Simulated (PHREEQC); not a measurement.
0.15 mol of Quartz (SiO2) reacts with 1 kg of water holding 0.017 mol NaCl at 10 °C by the database's rate law, with 0.59 m² per mol, salt factor 26. O2 is buffered at 0.21 atm. CO2 is held at log p = -3.4 (atm). Nothing may precipitate in this run.

Base run: PHREEQC, ion-association model, phreeqc.dat. Each further column changes one thing. The table gives dissolved Si (mol/kgw).

| time (s) | base | surface area ten times larger | temperature from 10 to 25 °C |
|---|---|---|---|
| 1250000 | 8.54e-9 | 8.53e-8 | 5.84e-8 |
| 3750000 | 2.56e-8 | 2.55e-7 | 1.75e-7 |
| 7500000 | 5.12e-8 | 5.10e-7 | 3.50e-7 |
| 1.12e7 | 7.68e-8 | 7.63e-7 | 5.24e-7 |
| 1.38e7 | 9.39e-8 | 9.32e-7 | 6.41e-7 |
| 1.62e7 | 1.11e-7 | 1.10e-6 | 7.57e-7 |
| 2.00e7 | 1.37e-7 | 1.35e-6 | 9.31e-7 |

Constants without temperature data keep their 25 °C values here.
